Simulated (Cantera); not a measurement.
A Cantera script and what it prints.

```python
import numpy as np
import cantera as ct

gas_names = """
    C CCL CCL2 CCL3 CCL4 CH CHCL CHCL3 CH2 CH2CL2 CH3 CH3CL CH4 C2 C2CL2 C2CL4 C2CL6 C2H C2HCL
    C2H2,acetylene C2H2,vinylidene C2H3,vinyl C2H4 C2H5 C2H6 C3 C3H3,propargyl C3H4,allene C3H4,propyne
    C3H4,cyclo- C3H5,allyl C3H6,propylene C3H6,cyclo- C3H7,n-propyl C3H7,i-propyl C3H8 C4 C4H2
    C4H4,1,3-cyclo- C4H6,butadiene C4H6,2-butyne C4H6,cyclo- C4H8,1-butene C4H8,cis2-buten
    C4H8,tr2-butene C4H8,isobutene C4H8,cyclo- C4H9,n-butyl C4H9,i-butyl C4H9,s-butyl C4H9,t-butyl
    C4H10,isobutane C4H10,n-butane C5 C5H6,1,3cyclo- C5H8,cyclo- C5H10,1-pentene C5H10,cyclo-
    C5H11,pentyl C5H11,t-pentyl C5H12,n-pentane C5H12,i-pentane CH3C(CH3)2CH3 C6H2 C6H5,phenyl C6H6
    C6H10,cyclo- C6H12,1-hexene C6H12,cyclo- C6H13,n-hexyl C7H7,benzyl C7H8 C7H14,1-heptene
    C7H15,n-heptyl C7H16,n-heptane C8H8,styrene C8H10,ethylbenz C8H16,1-octene C8H17,n-octyl
    C8H18,isooctane C8H18,n-octane C9H19,n-nonyl C10H8,naphthale C10H21,n-decyl C12H9,o-bipheny
    C12H10,bipheny CL CL2 H HCL H2 Si SiC SiC2 SiC4H12 SiCL SiCL2 SiCL3 SiCL4 SiH SiHCL3 SiH2 SiH2CL2
    SiH3 SiH3CL SiH4 Si2 Si2C Si3
""".split()
cond_names = """
    C(gr) C6H6(L) C7H8(L) C8H18(L),n-octa Si(cr) Si(L) SiC(b)
""".split()


def load(file, names, dense=False):
    # The tables refer to 1 bar. Condensed volumes are neglected.
    table = {s.name: s for s in ct.Species.list_from_file(file)}
    out = []
    for n in names:
        d = dict(table[n].input_data)
        d["thermo"] = dict(d["thermo"], **{"reference-pressure": 1e5})
        if dense:
            d["equation-of-state"] = {"model": "constant-volume", "density": "1e6 g/cm^3"}
        out.append(ct.Species.from_dict(d))
    return out


gas = ct.Solution(thermo="ideal-gas", species=load("nasa_gas.yaml", gas_names))
cond = {s.name: ct.Solution(thermo="fixed-stoichiometry", species=[s], name=s.name)
        for s in load("nasa_condensed.yaml", cond_names, dense=True)}
atoms = {
    'Si(CH3)4': {'Si': 1, 'C': 4, 'H': 12},
    'HCl': {'H': 1, 'CL': 1},
    'H2': {'H': 2},
}
top_T = {'C(gr)': 4500, 'SiC(b)': 3050}  # K; cautious upper limits of use, not melting points


def equilibrate(T, P, feed):
    n = {}
    for name, mol in feed.items():
        for a, k in atoms[name].items():
            n[a] = n.get(a, 0.0) + k * mol
    gas.TPX = T, P, n
    mass = sum(n.values()) * gas.mean_molecular_weight
    gas.equilibrate("TP")
    valid = [c for c in cond.values() if c.min_temp <= T <= top_T.get(c.name, c.max_temp)]
    mix = ct.Mixture([(gas, mass / gas.mean_molecular_weight)] + [(c, 0.0) for c in valid])
    mix.T, mix.P = T, P
    mix.equilibrate("TP", solver="vcs", rtol=1e-11, max_steps=5000)
    return mix


results = []
feed = {'Si(CH3)4': 1, 'HCl': 0.046, 'H2': 13}  # mol
T = 1300  # K
P = 10000  # Pa
mix = equilibrate(T, P, feed)
results.append((T, P, feed, dict(zip(mix.species_names, mix.species_moles))))
print(gas.report(threshold=1e-06))
for i in range(1, mix.n_phases):
    print(f"{mix.phase(i).name:16s} {mix.phase_moles(i):12.5e} mol")
```

Result:

```
       temperature   1300 K
          pressure   10000 Pa
           density   0.0019523 kg/m^3
  mean mol. weight   2.1102 kg/kmol
   phase of matter   gas

                          1 kg             1 kmol
                     ---------------   ---------------
          enthalpy         1.407e+07        2.9691e+07  J
   internal energy        8.9478e+06        1.8882e+07  J
           entropy             91874        1.9388e+05  J/K
    Gibbs function       -1.0537e+08       -2.2235e+08  J
 heat capacity c_p             14962             31573  J/K
 heat capacity c_v             11022             23259  J/K

                      mass frac. Y      mole frac. X     chem. pot. / RT
                     ---------------   ---------------   ---------------
               CH4         0.0059405        0.00078138           -42.937
                 H        1.6684e-06        3.4927e-06           -10.251
               HCL          0.041758          0.002417           -41.852
                H2           0.95229            0.9968           -20.502
     [ +105 minor]        1.2099e-05        8.5035e-07

C(gr)             2.98510e+00 mol
Si(cr)            0.00000e+00 mol
SiC(b)            9.99999e-01 mol
```

These are equilibrium values from Cantera (NASA tables, ideal gas, pure condensed phases), not measurements of a reactor.
